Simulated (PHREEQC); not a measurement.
Predominance of As at 25 °C: total As 4e-06 mol/kgw, in an inert sodium salt; pH is set by adding NaOH or an inert acid, and the ionic strength runs from 0.10 to 0.24 mol/kgw over the map. No CO2 enters from the air. The second axis is pe, inside the stability field of water, with full redox equilibrium. The run lets Arsenolite, As_native precipitate or redissolve, and no other solid.  Each point names the form that holds most of the As.

The numbers come from PHREEQC with the ion-association model, wateq4f.dat.

**Question.** At pe = 6, how does the predominant form change with pH (grid from 1 to 13, step 1)?

**Answer.** H3AsO3 (aq) at pH 1 to 3; H2AsO4- at pH 4 to 6; HAsO4-2 at pH 7 to 11; AsO4-3 at pH 12 to 13.

Phases and species missing from the database can't appear, and slow reactions may keep a real system off this map.
